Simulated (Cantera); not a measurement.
Standard-state values (1 bar) from the NASA 1993 polynomials, evaluated with Cantera. Values are per mole of reaction as written; species without (g) are pure solids or liquids, kept so even where they would boil at 1 bar.

Between 423 and 2423 K, where is each reaction favourable under standard conditions?
- 2 BaO + H2(g) → 2 OH(g) + 2 Ba
- O(g) + BaF2 → BaO + F2(g)


- 2 BaO + H2(g) → 2 OH(g) + 2 Ba: ΔG° is 1083 kJ at 423 K and 658 kJ at 2423 K; it stays positive (K < 1). ΔH° is 1053 kJ and ΔS° 163 J/K at 2423 K.
- O(g) + BaF2 → BaO + F2(g): ΔG° is 404 kJ at 423 K and 437 kJ at 2423 K; it stays positive (K < 1). ΔH° is 394 kJ and ΔS° -18 J/K at 2423 K.
